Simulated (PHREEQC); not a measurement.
## Phosphoric acid bath (model solution)

Solution (25 °C): 89 mmol/kgw H3PO4, 1.1 mmol/kgw HF and 0.0017 mmol/kgw H4SiO4. Closed to the air; pH follows from the charge balance.

All values are PHREEQC results (ion-association model, phreeqc.dat), not measurements.

Task: Give the saturation index SI = log(IAP/K) of Quartz (SiO2), SiO2(a) (SiO2), Chalcedony (SiO2), before anything precipitates. Which could form?

Result: Quartz -1.79; SiO2(a) -3.05; Chalcedony -2.21. All of them are undersaturated. (pH 1.67.)

SiF6-2 is the database's only silicon fluoride.
